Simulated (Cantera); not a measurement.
Input (Python, Cantera) and output of one run.

```python
import numpy as np
import cantera as ct

gas_names = """
    B2O2 N2O NO2
""".split()
cond_names = """
    B(b) B(L)
""".split()


# ... load() reads the species with a 1 bar reference pressure and builds the phases ...
species = {s.name: s for s in load("nasa_gas.yaml", gas_names) + load("nasa_condensed.yaml", cond_names)}
# Each term lists the table entries of one substance; the one whose range holds T is used.
reactions = {
    '3 B2O2(g) + 2 N2O(g) = 6 B + 4 NO2(g)':
        [(-3, ['B2O2']), (-2, ['N2O']), (6, ['B(b)', 'B(L)']), (4, ['NO2'])],
}


def pick(names, T):
    return next(species[n] for n in names if species[n].thermo.min_temp <= T <= species[n].thermo.max_temp)


results = []
for label, terms in reactions.items():
    print(label)
    print("     T/K   dH/kJ  dS/(J/K)   dG/kJ   log10 K")
    for T in [300, 1025, 1175, 1325, 1475, 1625]:
        used = [(nu, pick(names, T)) for nu, names in terms]
        dH = sum(nu * s.thermo.h(T) for nu, s in used) / 1e6
        dS = sum(nu * s.thermo.s(T) for nu, s in used) / 1e3
        dG = dH - T * dS / 1e3
        logK = -dG * 1e6 / (ct.gas_constant * T * np.log(10))
        results.append((label, T, dH, dS, dG, logK, [s.name for _, s in used]))
        print(f"{T:8g} {dH:8.1f} {dS:8.1f} {dG:8.1f} {logK:8.2f}")
```

Result:

```
3 B2O2(g) + 2 N2O(g) = 6 B + 4 NO2(g)
     T/K   dH/kJ  dS/(J/K)   dG/kJ   log10 K
     300   1341.6   -172.4   1393.3  -242.60
    1025   1343.3   -176.0   1523.7   -77.65
    1175   1346.3   -173.3   1549.9   -68.90
    1325   1349.5   -170.7   1575.7   -62.12
    1475   1353.1   -168.2   1601.2   -56.70
    1625   1357.1   -165.6   1626.2   -52.27
```

Source: NASA polynomial tables (part measured, part estimated), evaluated in Cantera. Condensed species are held in their standard states even where they would react or evaporate.
